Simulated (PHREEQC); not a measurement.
PHREEQC input (ion-association model, phreeqc.dat):

```
SOLUTION 1
  temp 20
  units mol/kgw
  pH 7 charge
  N(5) 0.004
  Pb 0.002
  Cl 0.00036
  Cu(2) 0.00018
  S(6) 0.00016
END
```

Output (species under 1e-10 mol/kgw left out):

```
Initial solution 1.

-----------------------------Solution composition------------------------------

	Elements           Molality       Moles

	Cl                3.600e-04   3.600e-04
	Cu(2)             1.800e-04   1.800e-04
	N(5)              4.000e-03   4.000e-03
	Pb                2.000e-03   2.000e-03
	S(6)              1.600e-04   1.600e-04

----------------------------Description of solution----------------------------

                                       pH  =   3.531      Charge balance
                                       pe  =   4.000
    Specific Conductance (µS/cm,  20°C)  = 586
                        Density (g/cm³)  =   0.99882
                               Volume (L)  =   1.00189
                        Activity of water  =   1.000
                 Ionic strength (mol/kgw)  =   6.608e-03
                       Mass of water (kg)  =   1.000e+00
                 Total alkalinity (eq/kg)  =  -3.200e-04
                       Temperature (°C)  =  20.00
                  Electrical balance (eq)  =  -4.066e-19
 Percent error, 100*(Cat-|An|)/(Cat+|An|)  =  -0.00
                               Iterations  =   8
                                  Total H  = 1.110128e+02
                                  Total O  = 5.551886e+01

----------------------------Distribution of species----------------------------

                                               Log       Log       Log    mole V
   Species          Molality    Activity  Molality  Activity     Gamma  cm³/mol

   H+              3.181e-04   2.947e-04    -3.497    -3.531    -0.033      0.00
   H2O             5.551e+01   9.999e-01     1.744    -0.000     0.000     18.05
Cl            3.600e-04
   Cl-             3.440e-04   3.156e-04    -3.463    -3.501    -0.037     17.95
   PbCl+           1.590e-05   1.460e-05    -4.799    -4.836    -0.037      7.79
   CuCl+           9.267e-08   8.508e-08    -7.033    -7.070    -0.037      2.07
   PbCl2           8.019e-09   8.031e-09    -8.096    -8.095     0.001     34.54
Cu(2)         1.800e-04
   Cu+2            1.781e-04   1.285e-04    -3.749    -3.891    -0.142    -26.42
   CuSO4           1.846e-06   1.849e-06    -5.734    -5.733     0.001     12.42
   CuCl+           9.267e-08   8.508e-08    -7.033    -7.070    -0.037      2.07
   CuOH+           4.748e-09   4.359e-09    -8.323    -8.361    -0.037     (0)
N(5)          4.000e-03
   NO3-            3.924e-03   3.594e-03    -2.406    -2.444    -0.038     29.02
   PbNO3+          7.631e-05   7.008e-05    -4.117    -4.154    -0.037     (0)
Pb            2.000e-03
   Pb+2            1.854e-03   1.318e-03    -2.732    -2.880    -0.148    -15.34
   PbNO3+          7.631e-05   7.008e-05    -4.117    -4.154    -0.037     (0)
   PbSO4           5.403e-05   5.411e-05    -4.267    -4.267     0.001     (0)
   PbCl+           1.590e-05   1.460e-05    -4.799    -4.836    -0.037      7.79
   PbOH+           9.497e-08   8.721e-08    -7.022    -7.059    -0.037     (0)
   Pb(SO4)2-2      2.915e-08   2.073e-08    -7.535    -7.683    -0.148     (0)
   PbCl2           8.019e-09   8.031e-09    -8.096    -8.095     0.001     34.54
   Pb2OH+3         5.542e-09   2.573e-09    -8.256    -8.590    -0.333     (0)
S(6)          1.600e-04
   SO4-2           1.020e-04   7.300e-05    -3.991    -4.137    -0.145     13.98
   PbSO4           5.403e-05   5.411e-05    -4.267    -4.267     0.001     (0)
   HSO4-           2.047e-06   1.879e-06    -5.689    -5.726    -0.037     39.95
   CuSO4           1.846e-06   1.849e-06    -5.734    -5.733     0.001     12.42
   Pb(SO4)2-2      2.915e-08   2.073e-08    -7.535    -7.683    -0.148     (0)

------------------------------Saturation indices-------------------------------

  Phase               SI** log IAP   log K(293 K,   1 atm)

  Anglesite         0.80     -7.02   -7.82  PbSO4
  H2(g)           -15.10    -18.19   -3.09  H2
  H2O(g)           -1.63     -0.00    1.63  H2O
  O2(g)           -54.79    -57.64   -2.85  O2
  Pb(OH)2          -4.14      4.18    8.32  Pb(OH)2

**For a gas, SI = log10(fugacity). Fugacity = pressure * phi / 1 atm.
  For ideal gases, phi = 1.
```

Precipitation was switched off in this run. Saturation is exceeded, for instance for Anglesite; the values hold only as long as no solid forms. Rows of some solids may be left out of the saturation table. The pe isn't typed and stays at its default of 4, so the indices of metals, sulfur and redox gases mean little.
